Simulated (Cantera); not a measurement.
Input (Python, Cantera) and output of one run.

```python
import numpy as np
import cantera as ct

gas_names = """
    NO H2 H2O
""".split()
cond_names = """
    Cr2N(s) CrN(s)
""".split()


# ... load() reads the species with a 1 bar reference pressure and builds the phases ...
species = {s.name: s for s in load("nasa_gas.yaml", gas_names) + load("nasa_condensed.yaml", cond_names)}
# Each term lists the table entries of one substance; the one whose range holds T is used.
reactions = {
    'Cr2N + NO(g) + H2(g) = H2O(g) + 2 CrN':
        [(-1, ['Cr2N(s)']), (-1, ['NO']), (-1, ['H2']), (1, ['H2O']), (2, ['CrN(s)'])],
}


def pick(names, T):
    return next(species[n] for n in names if species[n].thermo.min_temp <= T <= species[n].thermo.max_temp)


results = []
for label, terms in reactions.items():
    print(label)
    print("     T/K   dH/kJ  dS/(J/K)   dG/kJ   log10 K")
    for T in [700, 800, 900, 1000, 1100, 1200, 1300]:
        used = [(nu, pick(names, T)) for nu, names in terms]
        dH = sum(nu * s.thermo.h(T) for nu, s in used) / 1e6
        dS = sum(nu * s.thermo.s(T) for nu, s in used) / 1e3
        dG = dH - T * dS / 1e3
        logK = -dG * 1e6 / (ct.gas_constant * T * np.log(10))
        results.append((label, T, dH, dS, dG, logK, [s.name for _, s in used]))
        print(f"{T:8g} {dH:8.1f} {dS:8.1f} {dG:8.1f} {logK:8.2f}")
```

Output:

```
Cr2N + NO(g) + H2(g) = H2O(g) + 2 CrN
     T/K   dH/kJ  dS/(J/K)   dG/kJ   log10 K
     700   -442.5   -143.0   -342.4    25.55
     800   -442.9   -143.6   -328.1    21.42
     900   -443.5   -144.2   -313.7    18.20
    1000   -444.2   -145.0   -299.2    15.63
    1100   -445.0   -145.7   -284.7    13.52
    1200   -445.8   -146.5   -270.1    11.76
    1300   -446.8   -147.3   -255.4    10.26
```

Cantera with NASA thermochemical tables; ideal gases at 1 bar, condensed phases pure. Condensed species are held in their standard states even where they would react or evaporate.
